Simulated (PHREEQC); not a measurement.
Part of a PHREEQC output (ion-association model, phreeqc.dat) (species under 1e-09 mol/kgw left out):

```
Initial solution 1.

-----------------------------Solution composition------------------------------

	Elements           Molality       Moles

	C(4)              9.700e-05   9.700e-05
	Cl                1.100e-04   1.100e-04
	F                 2.200e-01   2.200e-01
	Li                1.100e-04   1.100e-04
	Na                1.940e-04   1.940e-04

----------------------------Description of solution----------------------------

                                       pH  =   1.818      Charge balance
                                       pe  =   4.000
    Specific Conductance (µS/cm,  25°C)  = 5950
                        Density (g/cm³)  =   0.99886
                               Volume (L)  =   1.00556
                        Activity of water  =   0.996
                 Ionic strength (mol/kgw)  =   1.731e-02
                       Mass of water (kg)  =   1.000e+00
                 Total alkalinity (eq/kg)  =  -2.198e-01
                       Total CO2 (mol/kg)  =   9.700e-05
                       Temperature (°C)  =  25.00
                  Electrical balance (eq)  =  -3.812e-16
 Percent error, 100*(Cat-|An|)/(Cat+|An|)  =  -0.00
                               Iterations  =   9
                                  Total H  = 1.112322e+02
                                  Total O  = 5.550641e+01

----------------------------Distribution of species----------------------------

                                               Log       Log       Log    mole V
   Species          Molality    Activity  Molality  Activity     Gamma  cm³/mol

   H+              1.701e-02   1.522e-02    -1.769    -1.818    -0.048      0.00
   H2O             5.551e+01   9.961e-01     1.744    -0.002     0.000     18.07
C(4)          9.700e-05
   CO2             9.700e-05   9.738e-05    -4.013    -4.012     0.002     34.43
   HCO3-           3.213e-09   2.835e-09    -8.493    -8.547    -0.054     24.82
Cl            1.100e-04
   Cl-             1.100e-04   9.631e-05    -3.959    -4.016    -0.058     18.17
F             2.200e-01
   HF              1.954e-01   1.962e-01    -0.709    -0.707     0.002     12.50
   F-              9.831e-03   8.596e-03    -2.007    -2.066    -0.058     -1.22
   HF2-            7.373e-03   6.471e-03    -2.132    -2.189    -0.057     22.16
   NaF             8.372e-07   8.406e-07    -6.077    -6.075     0.002      7.26
Li            1.100e-04
   Li+             1.100e-04   9.730e-05    -3.959    -4.012    -0.053     -1.32
Na            1.940e-04
   Na+             1.932e-04   1.699e-04    -3.714    -3.770    -0.056     -1.34
   NaF             8.372e-07   8.406e-07    -6.077    -6.075     0.002      7.26

------------------------------Saturation indices-------------------------------

  Phase               SI** log IAP   log K(298 K,   1 atm)

  CO2(g)           -2.54     -4.01   -1.47  CO2
  H2(g)           -11.68    -14.79   -3.10  H2
  H2O(g)           -1.50     -0.00    1.50  H2O
  Halite           -9.36     -7.79    1.57  NaCl
  O2(g)           -59.92    -62.81   -2.89  O2

**For a gas, SI = log10(fugacity). Fugacity = pressure * phi / 1 atm.
  For ideal gases, phi = 1.
```

Problem. What share of the F does its main species hold, and what mean charge does dissolved F carry?

Solution. HF holds 89 % of the F; over all its species the charge per F is -0.08.

No solid was allowed to form. Rows of some solids may be left out of the saturation table. The pe isn't typed and stays at its default of 4, so the indices of metals, sulfur and redox gases mean little. The printed conductance leaves out ions that have no diffusion coefficient in the database.
